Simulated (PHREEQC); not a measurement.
A solution holds 0.19 mol/kgw Na2SO4, 0.057 mol/kgw K2SO4 and 0.61 mol/kgw LiCl, at 35 °C. It is in equilibrium with CO2 at log p = -1 (atm). Otherwise closed; pH follows from the charge balance.

Computed with PHREEQC (Pitzer model, pitzer.dat).

Question: Give the saturation index SI = log(IAP/K) of Glaserite (NaK3(SO4)2), Thenardite (Na2SO4), Halite (NaCl), Arcanite (K2SO4), before anything precipitates. Which could form?

Answer: Glaserite -3.99; Thenardite -2.64; Halite -2.64; Arcanite -2.34. All of them are undersaturated. (pH 4.66.)

In brines, pH and single-ion activities rest on the MacInnes convention.
